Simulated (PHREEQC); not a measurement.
Make-up at 45 °C: 0.0015 mol/kgw Ba(OH)2, 0.00027 mol/kgw Ca(NO3)2 and 0.091 mol/kgw CdSO4. Closed to the air; pH follows from the charge balance.

The numbers come from PHREEQC with the ion-association model with the Debye-Hückel limiting law, wateq4f.dat.

This is a speciation only: nothing precipitates in the calculation.

Predict the pH, ionic strength.

pH 8.25; ionic strength 0.319 mol/kgw.

In which forms is S present?

SO4-2 81 %, Cd(SO4)2-2 11 %, CdSO4 7.8 % of the S.

The solution is supersaturated, for example in Barite, so a real one may precipitate; this is no full list. At this temperature some constants are extrapolated from 25 °C, and those without enthalpy data are left unchanged.
